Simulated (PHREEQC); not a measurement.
PHREEQC input (ion-association model, wateq4f.dat):

```
SOLUTION_SPECIES
  PO4-3 + 3H+ = H3PO4  # constants of phreeqc.dat
    -log_k 21.721
    -delta_h -10.1 kJ
SOLUTION 1
  temp 20
  units mol/kgw
  pH 7 charge
  P 0.072
  K 0.072
  F 0.26
  Na 0.26
END
```

Output:

```
Initial solution 1.

-----------------------------Solution composition------------------------------

	Elements           Molality       Moles

	F                 2.600e-01   2.600e-01
	K                 7.200e-02   7.200e-02
	Na                2.600e-01   2.600e-01
	P                 7.200e-02   7.200e-02

----------------------------Description of solution----------------------------

                                       pH  =   5.240      Charge balance
                                       pe  =   4.000
                        Activity of water  =   0.989
                 Ionic strength (mol/kgw)  =   3.184e-01
                       Mass of water (kg)  =   1.000e+00
                 Total alkalinity (eq/kg)  =  -6.678e-19
                       Temperature (°C)  =  20.00
                  Electrical balance (eq)  =   6.855e-16
 Percent error, 100*(Cat-|An|)/(Cat+|An|)  =   0.00
                               Iterations  =  10
                                  Total H  = 1.111564e+02
                                  Total O  = 5.579422e+01

----------------------------Distribution of species----------------------------

                                               Log       Log       Log    mole V
   Species          Molality    Activity  Molality  Activity     Gamma  cm³/mol

   H+              7.370e-06   5.759e-06    -5.133    -5.240    -0.107      0.00
   OH-             1.737e-09   1.166e-09    -8.760    -8.933    -0.173     (0)
   H2O             5.551e+01   9.890e-01     1.744    -0.005     0.000     18.05
F             2.600e-01
   F-              2.412e-01   1.619e-01    -0.618    -0.791    -0.173     (0)
   NaF             1.532e-02   1.649e-02    -1.815    -1.783     0.032     (0)
   HF              1.188e-03   1.279e-03    -2.925    -2.893     0.032     (0)
   HF2-            1.135e-03   7.617e-04    -2.945    -3.118    -0.173     (0)
   H2F2            4.733e-06   5.093e-06    -5.325    -5.293     0.032     (0)
H(0)          4.591e-22
   H2              2.295e-22   2.470e-22   -21.639   -21.607     0.032     (0)
K             7.200e-02
   K+              7.193e-02   4.880e-02    -1.143    -1.312    -0.168     (0)
   KHPO4-          6.938e-05   4.994e-05    -4.159    -4.302    -0.143     (0)
Na            2.600e-01
   Na+             2.444e-01   1.770e-01    -0.612    -0.752    -0.140     (0)
   NaF             1.532e-02   1.649e-02    -1.815    -1.783     0.032     (0)
   NaHPO4-         2.516e-04   1.811e-04    -3.599    -3.742    -0.143     (0)
O(0)          0.000e+00
   O2              0.000e+00   0.000e+00   -50.848   -50.816     0.032     (0)
P             7.200e-02
   H2PO4-          6.959e-02   5.009e-02    -1.157    -1.300    -0.143     (0)
   HPO4-2          2.057e-03   5.248e-04    -2.687    -3.280    -0.593     (0)
   NaHPO4-         2.516e-04   1.811e-04    -3.599    -3.742    -0.143     (0)
   KHPO4-          6.938e-05   4.994e-05    -4.159    -4.302    -0.143     (0)
   H3PO4           3.715e-05   3.997e-05    -4.430    -4.398     0.032     (0)
   PO4-3           8.018e-10   3.711e-11    -9.096   -10.431    -1.335     (0)

------------------------------Saturation indices-------------------------------

  Phase               SI** log IAP   log K(293 K,   1 atm)

  H2(g)           -18.48    -21.61   -3.13  H2
  H2O(g)           -1.65     -0.00    1.64  H2O
  O2(g)           -47.96    -50.82   -2.85  O2

**For a gas, SI = log10(fugacity). Fugacity = pressure * phi / 1 atm.
  For ideal gases, phi = 1.
```

This is a speciation only: nothing precipitates in the calculation. H3PO4, which wateq4f.dat lacks, is added to it with the constant of phreeqc.dat. Rows of some solids may be left out of the saturation table. The pe isn't typed and stays at its default of 4, so the indices of metals, sulfur and redox gases mean little.
